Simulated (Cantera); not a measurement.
A perfectly stirred reactor is fed with 5.69 % C2H4, 19.8 % O2, 74.5 % N2, at 3750 Torr; it is adiabatic with a 725 K inlet, and is followed from long to short residence time, starting on the burning branch (τ in s: 0.49, 0.18, 0.065, 0.024, 0.0087, 0.0032, 0.0012, 0.00042, 0.00015, 5.6e-05, 2e-05).

Model: GRI-Mech 3.0 (53 species, 325 reactions), integrated in Cantera. GRI-Mech 3.0 was tuned for natural gas; its chemistry of ethylene as a main component is partial and can be far from experiment.

x: mole fraction; the columns are a selection and need not sum to one.

```tsv
τ (s)	T (K)	x C2H4	x O2	x OH	x CH2CO	x CH3	x H
0.49	2510	2.93e-8	0.0278	0.00627	6.33e-9	4.81e-9	0.000506
0.18	2511	7.96e-8	0.0279	0.00628	1.72e-8	1.31e-8	0.000508
0.065	2511	2.19e-7	0.0281	0.00632	4.78e-8	3.60e-8	0.000514
0.024	2511	5.83e-7	0.0286	0.00641	1.29e-7	9.61e-8	0.000528
0.0087	2510	1.55e-6	0.0296	0.00659	3.59e-7	2.57e-7	0.000563
0.0032	2503	3.96e-6	0.0309	0.00692	9.91e-7	6.60e-7	0.000649
0.0012	2482	…	0.0326	…	…	…	…
0.00042	2433	…	0.0352	…	…	…	…
0.00015	2355	4.77e-5	0.0387	0.00980	2.34e-5	8.25e-6	0.00256
5.6e-5	2258	0.000103	0.0430	0.0106	5.90e-5	1.80e-5	0.00432
2.0e-5	2136	0.000259	0.0492	0.0106	0.000151	4.41e-5	0.00648
```

### Question
What belongs in the gaps?

### Answer

- 0.0012, x C2H4: 9.44e-6
- 0.0012, x OH: 0.00752
- 0.0012, x CH2CO: 2.74e-6
- 0.0012, x CH3: 1.58e-6
- 0.0012, x H: 0.000859
- 0.00042, x C2H4: 2.20e-5
- 0.00042, x OH: 0.00857
- 0.00042, x CH2CO: 8.23e-6
- 0.00042, x CH3: 3.73e-6
- 0.00042, x H: 0.00141
